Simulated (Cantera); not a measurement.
Input: 1 mol CH3OH, 0.035 mol NH3, equilibrated at 0.133 bar.

Points: T (K) = 750, 900, 1050, 1200, 1350, 1500, 1650.

Cantera's Mixture.equilibrate('TP', solver="vcs", rtol=1e-11, max_steps=5000) on the NASA tables stopped like this:

```
ERROR: FAILURE its = 5001!

*******************************************************************************
CanteraError thrown by MultiPhase::equilibrate:
VCS solver failed. Return code: -1
*******************************************************************************
```

What got this run through?

One answer among several that fit: The failure is numerical, not chemical. The same input converged with solver="gibbs", rtol=1e-10, max_steps=50000, and the result passed a check of the equilibrium conditions:
```
log10 of partial pressures in bar; condensed amounts in mol
       T/K        H2        CO       H2O       CH4       CO2        N2         H     C(gr)
       750    -1.166    -2.307    -1.514    -1.828    -1.868    -2.961   -13.083    0.4676
       900    -1.059    -1.510    -2.184    -2.623    -2.274    -3.075   -10.462    0.1974
      1050    -1.053    -1.372    -3.166    -3.348    -3.414    -3.114    -8.617   0.01409
      1200    -1.051    -1.363    -4.000    -3.903    -4.450    -3.119    -7.230 0.0002272
      1350    -1.050    -1.362    -4.532    -4.462    -5.137    -3.120    -6.148         0
      1500    -1.050    -1.362    -4.887    -4.981    -5.612    -3.120    -5.279         0
      1650    -1.050    -1.362    -5.053    -5.527    -5.872    -3.121    -4.567         0
```

The gas is ideal and each condensed phase is pure.
